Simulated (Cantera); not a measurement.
Stirred combustor or abatement burner

A perfectly stirred reactor is fed with C₂H₆ : O₂ : N₂ = 1 : 3.61 : 13.6 (molar parts), equivalence ratio 0.97, at 7500 Torr; it is adiabatic with a 398 K inlet, and is followed from long to short residence time, starting on the burning branch (τ in s: 0.065, 0.025, 0.0095, 0.0036, 0.0014, 0.00052, 0.0002, 7.5e-05, 2.8e-05).

Computed with Cantera and GRI-Mech 3.0 (53 species, 325 reactions).

```csv
τ (s),T (K),x C₂H₆,x O₂,x CO₂,x CH₂,x HCO,x H,x N₂O
0.065,2338,5.30e-8,0.00764,0.101,2.84e-8,5.37e-9,0.000153,5.40e-7
0.025,2336,1.36e-7,0.00805,0.100,7.20e-8,1.16e-8,0.000164,5.66e-7
0.0095,2332,3.52e-7,0.00865,0.0999,1.79e-7,2.80e-8,0.000192,6.06e-7
0.0036,2320,9.08e-7,0.00956,0.0985,4.21e-7,6.99e-8,0.000256,6.68e-7
0.0014,2299,2.25e-6,0.0109,0.0962,9.03e-7,1.71e-7,0.000387,7.48e-7
0.00052,2264,5.66e-6,0.0130,0.0926,1.89e-6,4.43e-7,0.000649,8.20e-7
0.00020,2218,1.35e-5,0.0157,0.0878,3.71e-6,1.14e-6,0.00108,8.44e-7
7.5e-5,2154,3.35e-5,0.0196,0.0813,7.37e-6,3.10e-6,0.00173,8.14e-7
2.8e-5,2063,9.49e-5,0.0260,0.0711,1.53e-5,8.66e-6,0.00237,7.22e-7
```
x: mole fraction; the columns are a selection and need not sum to one.
